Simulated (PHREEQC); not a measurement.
FeCl3 is added in steps, without added water, to 1 kg of water holding 0.001 mol/kgw KHCO3 and 0.032 mol/kgw Na2CO3, at 25 °C. O2 is buffered at 0.21 atm. The system is closed to CO2. Only these solids could form: Goethite, Halite, Nahcolite, Natron.

Base run: PHREEQC, ion-association model, wateq4f.dat. Each further column changes one thing. The table gives Fe in solution (mol/kgw).

```json
[
 {"FeCl3 added (mol)": "0", "base": "0", "Debye-Hückel limiting law": "0", "Davies equation for every ion": "0", "all activity coefficients set to 1": "0", "database phreeqc.dat": "0"},
 {"FeCl3 added (mol)": "0.02167", "base": "5.83e-11", "Debye-Hückel limiting law": "7.08e-11", "Davies equation for every ion": "5.80e-11", "all activity coefficients set to 1": "3.68e-11", "database phreeqc.dat": "5.83e-11"},
 {"FeCl3 added (mol)": "0.04333", "base": "0.000244", "Debye-Hückel limiting law": "0.000455", "Davies equation for every ion": "0.000263", "all activity coefficients set to 1": "0.000198", "database phreeqc.dat": "0.000245"},
 {"FeCl3 added (mol)": "0.065", "base": "0.00242", "Debye-Hückel limiting law": "0.00489", "Davies equation for every ion": "0.00249", "all activity coefficients set to 1": "0.00228", "database phreeqc.dat": "0.00243"},
 {"FeCl3 added (mol)": "0.08667", "base": "0.00835", "Debye-Hückel limiting law": "0.0173", "Davies equation for every ion": "[?]", "all activity coefficients set to 1": "[?]", "database phreeqc.dat": "0.00841"},
 {"FeCl3 added (mol)": "0.1083", "base": "0.0182", "Debye-Hückel limiting law": "0.0373", "Davies equation for every ion": "0.0179", "all activity coefficients set to 1": "0.0191", "database phreeqc.dat": "0.0183"},
 {"FeCl3 added (mol)": "0.13", "base": "0.0310", "Debye-Hückel limiting law": "0.0616", "Davies equation for every ion": "0.0303", "all activity coefficients set to 1": "[?]", "database phreeqc.dat": "0.0312"}
]
```

### Question
Complete the blanks.

### Answer

- 0.08667, Davies equation for every ion: 0.00837
- 0.08667, all activity coefficients set to 1: 0.00851
- 0.13, all activity coefficients set to 1: 0.0329

 phreeqc.dat and wateq4f.dat share most of their constants, so their agreement is no independent check. Solids allowed in the column 'database phreeqc.dat': Goethite, Halite, Sylvite.
